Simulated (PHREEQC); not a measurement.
PHREEQC input (ion-association model, phreeqc.dat):

```
SOLUTION 1
  temp 50
  units mmol/kgw
  pH 7 charge
  C(4) 0.97
  Na 29.97
END
```

Output (species under 1e-12 mol/kgw left out):

```
Initial solution 1.

-----------------------------Solution composition------------------------------

	Elements           Molality       Moles

	C(4)              9.700e-04   9.700e-04
	Na                2.997e-02   2.997e-02

----------------------------Description of solution----------------------------

                                       pH  =  11.633      Charge balance
                                       pe  =   4.000
    Specific Conductance (µS/cm,  50°C)  = 10272
                        Density (g/cm³)  =   0.98935
                               Volume (L)  =   1.01200
                        Activity of water  =   0.999
                 Ionic strength (mol/kgw)  =   3.001e-02
                       Mass of water (kg)  =   1.000e+00
                 Total alkalinity (eq/kg)  =   2.997e-02
                       Total CO2 (mol/kg)  =   9.700e-04
                       Temperature (°C)  =  50.00
                  Electrical balance (eq)  =  -1.827e-11
 Percent error, 100*(Cat-|An|)/(Cat+|An|)  =  -0.00
                               Iterations  =   9
                                  Total H  = 1.110405e+02
                                  Total O  = 5.553717e+01

----------------------------Distribution of species----------------------------

                                               Log       Log       Log    mole V
   Species          Molality    Activity  Molality  Activity     Gamma  cm³/mol

   OH-             2.804e-02   2.348e-02    -1.552    -1.629    -0.077     -3.60
   H+              2.680e-12   2.329e-12   -11.572   -11.633    -0.061      0.00
   H2O             5.551e+01   9.990e-01     1.744    -0.000     0.000     18.23
C(4)          9.700e-04
   CO3-2           4.993e-04   2.605e-04    -3.302    -3.584    -0.283     -4.64
   NaCO3-          4.599e-04   3.878e-04    -3.337    -3.411    -0.074      0.32
   HCO3-           1.067e-05   9.065e-06    -4.972    -5.043    -0.071     25.92
   NaHCO3          1.109e-07   1.117e-07    -6.955    -6.952     0.003      1.80
   CO2             4.052e-11   4.081e-11   -10.392   -10.389     0.003     35.66
Na            2.997e-02
   Na+             2.951e-02   2.497e-02    -1.530    -1.603    -0.073     -0.33
   NaCO3-          4.599e-04   3.878e-04    -3.337    -3.411    -0.074      0.32
   NaHCO3          1.109e-07   1.117e-07    -6.955    -6.952     0.003      1.80

------------------------------Saturation indices-------------------------------

  Phase               SI** log IAP   log K(323 K,   1 atm)

  CO2(g)           -8.68    -10.39   -1.71  CO2
  H2(g)           -31.38    -34.52   -3.14  H2
  H2O(g)           -0.92     -0.00    0.92  H2O
  O2(g)           -12.88    -15.91   -3.03  O2

**For a gas, SI = log10(fugacity). Fugacity = pressure * phi / 1 atm.
  For ideal gases, phi = 1.
```

This is a speciation only: nothing precipitates in the calculation. Constants without temperature data keep their 25 °C values here. Rows of some solids may be left out of the saturation table. The pe isn't typed and stays at its default of 4, so the indices of metals, sulfur and redox gases mean little. Solids whose constants lack an enthalpy keep their 25 °C log K in the table.
